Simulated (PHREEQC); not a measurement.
**Reverse-osmosis permeate**

Model water analysis in mmol/kgw, 25 °C, pH 5.78, pe -1.2: Na 0.211; K 0.0121; Ca 0.0256; Mg 0.0101; Cl 0.189; S(6) 0.0376; Alkalinity (meq/kgw) 0.047; B 0.00138; Ba 0.00282.

Valence states are taken as typed.

All values are PHREEQC results (ion-association model, wateq4f.dat), not measurements.

Each row changes one thing in this solution. No solid was allowed to form.

| case | CO2 (mol/kgw) | CaSO4 (mol/kgw) | MgSO4 (mol/kgw) | CaHCO3+ (mol/kgw) | HSO4- (mol/kgw) | MgHCO3+ (mol/kgw) | SI of Barite (BaSO4) | SI of Gypsum (CaSO4:2H2O) |
|---|---|---|---|---|---|---|---|---|
| as made | 0.000178 | 1.58e-7 | 7.33e-8 | 1.44e-8 | 5.63e-9 | 5.22e-9 | -0.09 | -4.52 |
| Mg from 0.0101 to 0.0202 mmol/kgw | 0.000178 | 1.57e-7 | 1.46e-7 | 1.44e-8 | 5.61e-9 | 1.04e-8 | -0.09 | -4.52 |
| K from 0.0121 to 0.0242 mmol/kgw | 0.000178 | 1.58e-7 | 7.32e-8 | 1.44e-8 | 5.62e-9 | 5.22e-9 | -0.09 | -4.52 |
| temperature from 25 to 45 °C at the same typed pH | 0.000154 | 1.87e-7 | 1.17e-7 | 1.76e-8 | 8.95e-9 | 5.88e-9 | -0.35 | -4.50 |
| pH from 5.78 to 6.08 at the same alkalinity | 8.74e-5 | 1.58e-7 | 7.34e-8 | 1.42e-8 | 2.82e-9 | 5.13e-9 | -0.09 | -4.52 |

Complexes and solids missing from the database can't appear. Away from 25 °C the constants follow the database's enthalpies or fits; those with neither stay at their 25 °C values.
